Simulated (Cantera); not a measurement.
An isothermal, constant-pressure homogeneous reactor starts with C₂H₄ : O₂ : N₂ = 0.024 : 0.048 : 1 (molar parts), equivalence ratio 1.5, at 1023 K and 1.30 bar.

Detailed kinetics in Cantera: GRI-Mech 3.0 (53 species, 325 reactions). GRI-Mech 3.0 was tuned for natural gas; its chemistry of ethylene as a main component is partial and can be far from experiment. The temperature is held fixed by assumption; the heat of reaction is taken as removed at once.

x: mole fraction; the columns are a selection and need not sum to one.

| t (s) | x C₂H₄ | x O₂ | x HCO | x CH₂O | x CO | x C₂H₂ | x CH₂CO |
|---|---|---|---|---|---|---|---|
| 8.00e-6 | 0.0224 | 0.0448 | <1e-12 | <1e-12 | <1e-12 | 5.79e-12 | <1e-12 |
| 2.95e-5 | 0.0224 | 0.0448 | <1e-12 | <1e-12 | <1e-12 | 2.13e-11 | <1e-12 |
| 0.000109 | 0.0224 | 0.0448 | <1e-12 | <1e-12 | <1e-12 | 7.86e-11 | <1e-12 |
| 0.000400 | 0.0224 | 0.0448 | <1e-12 | <1e-12 | <1e-12 | 2.90e-10 | <1e-12 |
| 0.00147 | 0.0224 | 0.0448 | <1e-12 | <1e-12 | <1e-12 | 1.07e-9 | <1e-12 |
| 0.00543 | 0.0224 | 0.0448 | <1e-12 | <1e-12 | <1e-12 | 3.93e-9 | <1e-12 |
| 0.0200 | 0.0224 | 0.0448 | <1e-12 | 2.67e-12 | 5.50e-12 | 1.45e-8 | 3.42e-12 |
| 0.0737 | 0.0224 | 0.0448 | <1e-12 | 4.20e-11 | 8.81e-11 | 5.33e-8 | 5.43e-11 |
| 0.271 | 0.0224 | 0.0448 | 5.31e-11 | ___ | 1.93e-6 | 2.51e-7 | 1.20e-6 |
| 1.00 | 0.000235 | 0.000738 | 7.02e-10 | ___ | 0.0335 | 1.92e-5 | 1.06e-5 |
| 3.68 | 0.000101 | 0.000158 | 1.10e-10 | ___ | 0.0330 | 1.52e-5 | 2.43e-6 |
| 13.6 | 7.40e-5 | 3.54e-5 | 2.56e-11 | ___ | 0.0326 | 1.81e-5 | 6.61e-7 |
| 50.0 | 6.69e-5 | 8.20e-6 | 6.63e-12 | ___ | 0.0323 | 1.99e-5 | 1.64e-7 |

Task: Complete the blanks.

Result: 
- 0.271, x CH₂O: 1.18e-6
- 1.00, x CH₂O: 5.86e-6
- 3.68, x CH₂O: 7.58e-7
- 13.6, x CH₂O: 1.32e-7
- 50.0, x CH₂O: 2.78e-8
